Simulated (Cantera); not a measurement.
# Reactions in the system H-O-Ti

Source: NASA polynomial tables (part measured, part estimated), evaluated in Cantera. Values are per mole of reaction as written; species without (g) are pure solids or liquids, kept so even where they would boil at 1 bar. TiO: taken at fixed stoichiometry.

Ti2O3 → 3 O(g) + 2 Ti

```
T (K)  ΔH° (kJ)  ΔS° (J/K)  ΔG° (kJ)  log10 K  condensed phases
-----  --------  ---------  --------  -------  ----------------
300      2268.4      467.2    2128.2  -370.55   Ti2O3(s), Ti(α)
1000     2258.3      453.6    1804.7   -94.27   Ti2O3(s), Ti(α)
1050     2257.5      452.8    1782.1   -88.65   Ti2O3(s), Ti(α)
1100     2257.0      452.3    1759.4   -83.55   Ti2O3(s), Ti(α)
1150     2256.9      452.3    1736.8   -78.89   Ti2O3(s), Ti(α)
1200     2263.3      457.8    1714.0   -74.60   Ti2O3(s), Ti(β)
1250     2261.9      456.6    1691.1   -70.67   Ti2O3(s), Ti(β)
1300     2260.5      455.6    1668.3   -67.03   Ti2O3(s), Ti(β)
1350     2259.2      454.6    1645.5   -63.67   Ti2O3(s), Ti(β)
```

H2O2(g) + 3 TiO → 2 H(g) + Ti3O5

```csv
T (K),ΔH° (kJ),ΔS° (J/K),ΔG° (kJ),log10 K
300,-258.8,20.1,-264.9,46.11
1000,-228.2,83.6,-311.8,16.29
1050,-227.7,84.1,-316.0,15.72
1100,-227.2,84.5,-320.2,15.20
1150,-226.8,84.9,-324.4,14.74
1200,-226.4,85.2,-328.7,14.31
1250,-226.1,85.5,-333.0,13.91
1300,-238.4,75.8,-336.9,13.54
1350,-238.1,76.0,-340.7,13.18
```
